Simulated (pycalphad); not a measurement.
CALPHAD calculation (pycalphad, COST 507 light-alloy database (1999)), 1 atm. The data set is of 1999 and partly superseded. Kinetics are ignored, which matters at the lower temperatures.

Molar enthalpy of Si-76.63Ti (wt.%) in equilibrium (SER reference):

```csv
T (°C),H (kJ/mol),phases
2327,46.63,liquid
2227,42.65,liquid
2177,40.66,liquid
2127,38.68,liquid
2027,12.58,SI3TI5 + liquid
1927,2.95,SI3TI5 + liquid
1827,-3.31,SI3TI5 + liquid
1727,-8.53,SI3TI5 + liquid
1627,-13.24,SI3TI5 + liquid
1527,-17.64,SI3TI5 + liquid
1427,-21.82,SI3TI5 + liquid
1327,-26.71,SI3TI5 + bcc
1277,-28.49,SI3TI5 + bcc
1227,-30.24,SI3TI5 + bcc
1127,-34.17,SI3TI5 + SITI3
1027,-37.64,SI3TI5 + SITI3
927,-40.99,SI3TI5 + SITI3
827,-44.25,SI3TI5 + SITI3
727,-47.41,SI3TI5 + SITI3
627,-50.47,SI3TI5 + SITI3
527,-53.45,SI3TI5 + SITI3
427,-56.33,SI3TI5 + SITI3
327,-59.12,SI3TI5 + SITI3
227,-61.82,SI3TI5 + SITI3
```

Cooling from 2127 °C to 1327 °C, across the freezing range, releases 65.4 kJ/mol, or 1590 J/g. The slope is 40 J/(mol K) in the liquid and 35 J/(mol K) just below the solidus, where it includes any heat of precipitation. Liquidus 2100 °C, solidus 1340 °C. Changes were sought between steps of 50 K, so a narrower field can be missed.

Database names, with the compositions (at.%) that they take in these runs: SI3TI5: Ti 63 Si 36; SITI3: Ti 75 Si 25.
